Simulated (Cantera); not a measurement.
Feed: 1 mol Si, 3.7 mol HBr, 0.13 mol N2, equilibrated at 133 Pa.

Equilibrium computed with Cantera from the NASA thermochemical tables; the gas is ideal and each condensed phase is pure. Candidate condensed phases: Br2, Si, Si3N4; 28 gas species. N2 is the only nitrogen source here; it is nearly inert below about 1500 K, so the nitride shown seldom forms there in practice. The tables' values for SiBr3 are old estimates; treat these amounts as uncertain. Kinetics and transport are ignored.

Question: At 800 K, list the 4 most abundant gas species with their mole fractions, and the condensed phases.

Answer: H2 0.556, SiBr4 0.278, HBr 0.166, SiHBr3 0.000461. Condensed: Si3N4(s).
